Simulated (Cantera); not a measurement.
An isothermal, constant-pressure homogeneous reactor starts with C2H6 : O2 : N2 = 0.015 : 0.02 : 1 (molar parts), equivalence ratio 2.6, at 1475 K and 4.93 atm.

Model: GRI-Mech 3.0 (53 species, 325 reactions), integrated in Cantera. The temperature is held fixed by assumption; the heat of reaction is taken as removed at once.

### Question
Predict: x(C2H6) at 30.0 s; x(H2O) at 30.0 s.

### Answer
| Item | Value |
|---|---|
| x(C2H6) at 30.0 s | 1.94e-7 (gas-phase equilibrium <1e-12) |
| x(H2O) at 30.0 s | 0.0112 (gas-phase equilibrium 0.00716) |
